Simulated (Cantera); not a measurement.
Cantera with NASA thermochemical tables; ideal gases at 1 bar, condensed phases pure. Values are per mole of reaction as written; species without (g) are pure solids or liquids, kept so even where they would boil at 1 bar. TiN, TiO: taken at fixed stoichiometry.

5 NO(g) + TiN = TiO₂ + 3 N₂O(g)

```csv
T (K),ΔH° (kJ),ΔS° (J/K),ΔG° (kJ),log10 K
300,-818.7,-373.7,-706.6,123.02
1000,-812.4,-366.7,-445.6,23.28
1075,-811.0,-365.4,-418.2,20.32
1150,___,___,___,___
1225,___,___,___,___
1300,-806.6,-361.7,-336.4,13.52
1375,___,___,___,___
1450,-803.7,-359.6,-282.3,10.17
1525,-802.2,-358.6,-255.4,8.75
1600,___,___,___,___
```

Q: Fill in the missing entries.

A: 
- 1150, ΔH° (kJ): -809.5
- 1150, ΔS° (J/K): -364.1
- 1150, ΔG° (kJ): -390.8
- 1150, log10 K: 17.75
- 1225, ΔH° (kJ): -808.1
- 1225, ΔS° (J/K): -362.9
- 1225, ΔG° (kJ): -363.6
- 1225, log10 K: 15.50
- 1375, ΔH° (kJ): -805.2
- 1375, ΔS° (J/K): -360.6
- 1375, ΔG° (kJ): -309.3
- 1375, log10 K: 11.75
- 1600, ΔH° (kJ): -800.8
- 1600, ΔS° (J/K): -357.7
- 1600, ΔG° (kJ): -228.5
- 1600, log10 K: 7.46
